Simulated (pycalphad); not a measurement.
## Effect of Mn content in Si-Mn

Computed with pycalphad from the COST 507 light-alloy database (1999), at 1 atm. The data set is of 1999 and partly superseded. Amounts are mole fractions of atoms.

Problem. One of these alloys has its liquidus at 1270 °C, its solidus at 1240 °C, and holds MNSI 0.95, MN5SI3 0.05 at 827 °C. Which?
A. Si-49.91Mn (wt.%)
B. Si-80.25Mn (wt.%)
C. Si-66.73Mn (wt.%)

Solution. C, Si-66.73Mn (wt.%). The others: Si-49.91Mn (wt.%), liquidus 1147, solidus 1144; Si-80.25Mn (wt.%), liquidus 1255, solidus 1075

Database names, with the compositions (at.%) that they take in these runs: MNSI: Si 50 Mn 50; MN5SI3: Mn 62 Si 38.
